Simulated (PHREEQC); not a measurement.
Part of a PHREEQC output (ion-association model, phreeqc.dat) (species under 1e-09 mol/kgw left out):

```
Initial solution 1.

-----------------------------Solution composition------------------------------

	Elements           Molality       Moles

	N(-3)             1.200e-02   1.200e-02
	S(-2)             1.200e-02   1.200e-02

----------------------------Description of solution----------------------------

                                       pH  =   8.205      Charge balance
                                       pe  =   4.000
    Specific Conductance (µS/cm,  20°C)  = 1305
                        Density (g/cm³)  =   0.99834
                               Volume (L)  =   1.00227
                        Activity of water  =   1.000
                 Ionic strength (mol/kgw)  =   1.136e-02
                       Mass of water (kg)  =   1.000e+00
                 Total alkalinity (eq/kg)  =   1.200e-02
                       Temperature (°C)  =  20.00
                  Electrical balance (eq)  =  -1.346e-11
 Percent error, 100*(Cat-|An|)/(Cat+|An|)  =  -0.00
                               Iterations  =   5
                                  Total H  = 1.110724e+02
                                  Total O  = 5.550622e+01

----------------------------Distribution of species----------------------------

                                               Log       Log       Log    mole V
   Species          Molality    Activity  Molality  Activity     Gamma  cm³/mol

   OH-             1.226e-06   1.098e-06    -5.911    -5.959    -0.048     -4.25
   H+              6.849e-09   6.232e-09    -8.164    -8.205    -0.041      0.00
   H2O             5.551e+01   9.996e-01     1.744    -0.000     0.000     18.05
N(-3)         1.200e-02
   NH4+            1.135e-02   1.013e-02    -1.945    -1.994    -0.050     17.85
   NH3             6.450e-04   6.467e-04    -3.190    -3.189     0.001     24.19
S(-2)         1.200e-02
   HS-             1.135e-02   1.016e-02    -1.945    -1.993    -0.048     20.42
   H2S             6.464e-04   6.481e-04    -3.189    -3.188     0.001     37.14
   S-2             2.122e-07   1.391e-07    -6.673    -6.857    -0.184     (0)

------------------------------Saturation indices-------------------------------

  Phase               SI** log IAP   log K(293 K,   1 atm)

  H2(g)           -24.45    -27.54   -3.09  H2
  H2O(g)           -1.63     -0.00    1.63  H2O
  H2S(g)           -2.19    -10.20   -8.00  H2S
  NH3(g)           -5.09     -3.19    1.90  NH3
  O2(g)           -36.09    -38.94   -2.85  O2
  Sulfur           16.22     21.22    5.00  S

**For a gas, SI = log10(fugacity). Fugacity = pressure * phi / 1 atm.
  For ideal gases, phi = 1.
```

**Question.** What share of the S does its main species hold, and what mean charge does dissolved S carry?

**Answer.** HS- holds 95 % of the S; over all its species the charge per S is -0.95.

Precipitation was switched off in this run. Rows of some solids may be left out of the saturation table. The pe isn't typed and stays at its default of 4, so the indices of metals, sulfur and redox gases mean little.
